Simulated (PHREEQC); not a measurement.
Predominance of Fe at 25 °C: total Fe 3e-06 mol/kgw, in an inert sodium salt; pH is set by adding NaOH or an inert acid, and the ionic strength runs from 0.010 to 0.15 mol/kgw over the map. No CO2 enters from the air. The second axis is pe, inside the stability field of water, with full redox equilibrium. Solids allowed: Goethite, Magnetite. Others were left out.  Each point names the form that holds most of the Fe.

All values are PHREEQC results (ion-association model, wateq4f.dat), not measurements.

At pe = -1, how does the predominant form change with pH (grid from 2 to 13, step 1)?

Fe+2 at pH 2 to 6; Magnetite (solid) at pH 7; Goethite (solid) at pH 8 to 13.

At pe = 9.5, how does the predominant form change with pH (grid from 1 to 10, step 1)?

Fe+2 at pH 1 to 2; Goethite (solid) at pH 3 to 10.

Phases and species missing from the database can't appear, and slow reactions may keep a real system off this map.  Solid Fe(OH)2 and iron metal are not in the database.
